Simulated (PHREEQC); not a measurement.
PHREEQC input (ion-association model, phreeqc.dat):

```
SOLUTION 1
  temp 60
  units mol/kgw
  pH 7 charge
  Cl 0.24066
  Cu(2) 0.12
  K 0.00029
END
```

Output (species under 1e-10 mol/kgw left out):

```
Initial solution 1.

-----------------------------Solution composition------------------------------

	Elements           Molality       Moles

	Cl                2.407e-01   2.407e-01
	Cu(2)             1.200e-01   1.200e-01
	K                 2.900e-04   2.900e-04

----------------------------Description of solution----------------------------

                                       pH  =   3.507      Charge balance
                                       pe  =   4.000
    Specific Conductance (µS/cm,  60°C)  = 29456
                        Density (g/cm³)  =   0.99749
                               Volume (L)  =   1.01872
                        Activity of water  =   0.995
                 Ionic strength (mol/kgw)  =   2.589e-01
                       Mass of water (kg)  =   1.000e+00
                 Total alkalinity (eq/kg)  =  -3.700e-04
                       Temperature (°C)  =  60.00
                  Electrical balance (eq)  =   5.115e-10
 Percent error, 100*(Cat-|An|)/(Cat+|An|)  =   0.00
                               Iterations  =   7
                                  Total H  = 1.110129e+02
                                  Total O  = 5.550625e+01

----------------------------Distribution of species----------------------------

                                               Log       Log       Log    mole V
   Species          Molality    Activity  Molality  Activity     Gamma  cm³/mol

   H+              4.003e-04   3.109e-04    -3.398    -3.507    -0.110      0.00
   OH-             4.612e-10   3.089e-10    -9.336    -9.510    -0.174     -3.04
   H2O             5.551e+01   9.947e-01     1.744    -0.002     0.000     18.32
Cl            2.407e-01
   Cl-             1.883e-01   1.281e-01    -0.725    -0.892    -0.167     18.65
   CuCl+           4.653e-02   3.180e-02    -1.332    -1.498    -0.165     -4.51
   CuCl2           2.893e-03   3.070e-03    -2.539    -2.513     0.026     58.02
   CuCl3-          3.557e-06   2.431e-06    -5.449    -5.614    -0.165     (0)
   CuCl4-2         1.284e-08   3.224e-09    -7.891    -8.492    -0.600     (0)
Cu(2)         1.200e-01
   Cu+2            7.054e-02   1.989e-02    -1.152    -1.701    -0.550    -26.17
   CuCl+           4.653e-02   3.180e-02    -1.332    -1.498    -0.165     -4.51
   CuCl2           2.893e-03   3.070e-03    -2.539    -2.513     0.026     58.02
   Cu2(OH)2+2      1.466e-05   3.975e-06    -4.834    -5.401    -0.567     (0)
   CuCl3-          3.557e-06   2.431e-06    -5.449    -5.614    -0.165     (0)
   CuOH+           9.313e-07   6.365e-07    -6.031    -6.196    -0.165     (0)
   CuCl4-2         1.284e-08   3.224e-09    -7.891    -8.492    -0.600     (0)
   Cu(OH)2         4.009e-09   4.255e-09    -8.397    -8.371     0.026     (0)
K             2.900e-04
   K+              2.900e-04   1.960e-04    -3.538    -3.708    -0.170     10.18

------------------------------Saturation indices-------------------------------

  Phase               SI** log IAP   log K(333 K,   1 atm)

  H2(g)           -15.16    -18.30   -3.14  H2
  H2O(g)           -0.71     -0.00    0.71  H2O
  O2(g)           -42.61    -45.68   -3.06  O2
  Sylvite          -5.66     -4.60    1.06  KCl

**For a gas, SI = log10(fugacity). Fugacity = pressure * phi / 1 atm.
  For ideal gases, phi = 1.
```

No solid was allowed to form. Away from 25 °C the constants follow the database's enthalpies or fits; those with neither stay at their 25 °C values. Rows of some solids may be left out of the saturation table. The pe isn't typed and stays at its default of 4, so the indices of metals, sulfur and redox gases mean little. The printed conductance leaves out ions that have no diffusion coefficient in the database. Solids whose constants lack an enthalpy keep their 25 °C log K in the table.
